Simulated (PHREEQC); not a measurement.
## Nickel, zinc or cadmium bath: an equilibrium model

Consider water at 2.3 °C with 0.0056 mol/kgw ZnSO4, 0.0078 mol/kgw KCl and 0.003 mol/kgw NiCl2. Closed to the air; pH follows from the charge balance.

Equilibrium calculation in PHREEQC: ion-association model, wateq4f.dat.

Question: Give the saturation index SI = log(IAP/K) of Morenosite (NiSO4:7H2O), Zincite(c) (ZnO), Goslarite (ZnSO4:7H2O), before anything precipitates. Which could form?

Answer: Morenosite -3.02; Zincite(c) -3.14; Goslarite -3.13. All of them are undersaturated. (pH 5.96.)

In wateq4f.dat the enthalpy of Ni(OH)2 has the wrong sign, so its saturation index can't be trusted away from 25 °C. At this temperature some constants are extrapolated from 25 °C, and those without enthalpy data are left unchanged.
